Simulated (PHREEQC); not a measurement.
PHREEQC input (ion-association model, phreeqc.dat):

```
SOLUTION 1
  temp 5
  units mol/kgw
  pH 7 charge
  B 0.0184
  F 0.0736
  Cu(2) 0.0092
  S(6) 0.304
  Na 0.54
END
```

Output (species under 1e-12 mol/kgw left out):

```
Initial solution 1.

-----------------------------Solution composition------------------------------

	Elements           Molality       Moles

	B                 1.840e-02   1.840e-02
	Cu(2)             9.200e-03   9.200e-03
	F                 7.360e-02   7.360e-02
	Na                5.400e-01   5.400e-01
	S(6)              3.040e-01   3.040e-01

----------------------------Description of solution----------------------------

                                       pH  =   1.799      Charge balance
                                       pe  =   4.000
    Specific Conductance (µS/cm,   5°C)  = 21982
                        Density (g/cm³)  =   1.03888
                               Volume (L)  =   1.00487
                        Activity of water  =   0.986
                 Ionic strength (mol/kgw)  =   6.786e-01
                       Mass of water (kg)  =   1.000e+00
                 Total alkalinity (eq/kg)  =  -1.232e-01
                       Temperature (°C)  =   5.00
                  Electrical balance (eq)  =  -5.176e-13
 Percent error, 100*(Cat-|An|)/(Cat+|An|)  =  -0.00
                               Iterations  =   9
                                  Total H  = 1.110887e+02
                                  Total O  = 5.672633e+01

----------------------------Distribution of species----------------------------

                                               Log       Log       Log    mole V
   Species          Molality    Activity  Molality  Activity     Gamma  cm³/mol

   H+              2.092e-02   1.589e-02    -1.679    -1.799    -0.119      0.00
   H2O             5.551e+01   9.861e-01     1.744    -0.006     0.000     18.02
B             1.840e-02
   BF4-            1.648e-02   1.243e-02    -1.783    -1.906    -0.123     (0)
   H3BO3           1.054e-03   1.232e-03    -2.977    -2.909     0.068     37.15
   BF3OH-          7.697e-04   5.804e-04    -3.114    -3.236    -0.123     (0)
   BF2(OH)2-       9.279e-05   6.997e-05    -4.032    -4.155    -0.123     (0)
   BF(OH)3-        1.647e-07   1.242e-07    -6.783    -6.906    -0.123     (0)
   H2BO3-          3.999e-11   3.015e-11   -10.398   -10.521    -0.123     (0)
Cu(2)         9.200e-03
   CuSO4           5.034e-03   5.885e-03    -2.298    -2.230     0.068      9.62
   Cu+2            4.160e-03   9.879e-04    -2.381    -3.005    -0.624    -25.53
   CuF+            6.210e-06   4.682e-06    -5.207    -5.330    -0.123     (0)
   CuOH+           9.635e-10   6.129e-10    -9.016    -9.213    -0.196     (0)
F             7.360e-02
   BF4-            1.648e-02   1.243e-02    -1.783    -1.906    -0.123     (0)
   HF              4.583e-03   5.358e-03    -2.339    -2.271     0.068     11.23
   BF3OH-          7.697e-04   5.804e-04    -3.114    -3.236    -0.123     (0)
   F-              5.143e-04   3.171e-04    -3.289    -3.499    -0.210     -1.31
   BF2(OH)2-       9.279e-05   6.997e-05    -4.032    -4.155    -0.123     (0)
   NaF             5.287e-05   6.181e-05    -4.277    -4.209     0.068      6.22
   HF2-            7.020e-06   5.293e-06    -5.154    -5.276    -0.123     21.20
   CuF+            6.210e-06   4.682e-06    -5.207    -5.330    -0.123     (0)
   BF(OH)3-        1.647e-07   1.242e-07    -6.783    -6.906    -0.123     (0)
Na            5.400e-01
   Na+             4.664e-01   3.388e-01    -0.331    -0.470    -0.139     -1.76
   NaSO4-          7.355e-02   5.015e-02    -1.133    -1.300    -0.166     20.85
   NaF             5.287e-05   6.181e-05    -4.277    -4.209     0.068      6.22
S(6)          3.040e-01
   SO4-2           1.788e-01   3.383e-02    -0.748    -1.471    -0.723     12.77
   NaSO4-          7.355e-02   5.015e-02    -1.133    -1.300    -0.166     20.85
   HSO4-           4.661e-02   3.514e-02    -1.332    -1.454    -0.123     38.82
   CuSO4           5.034e-03   5.885e-03    -2.298    -2.230     0.068      9.62

------------------------------Saturation indices-------------------------------

  Phase               SI** log IAP   log K(278 K,   1 atm)

  H2(g)           -11.62    -14.65   -3.03  H2
  H2O(g)           -2.06     -0.01    2.06  H2O
  O2(g)           -67.29    -70.00   -2.71  O2

**For a gas, SI = log10(fugacity). Fugacity = pressure * phi / 1 atm.
  For ideal gases, phi = 1.
```

No solid was allowed to form. Complexes and solids missing from the database can't appear. At this temperature some constants are extrapolated from 25 °C, and those without enthalpy data are left unchanged. Real BF4- forms and hydrolyses slowly; the run takes it at equilibrium. Rows of some solids may be left out of the saturation table. The pe isn't typed and stays at its default of 4, so the indices of metals, sulfur and redox gases mean little. Solids whose constants lack an enthalpy keep their 25 °C log K in the table.
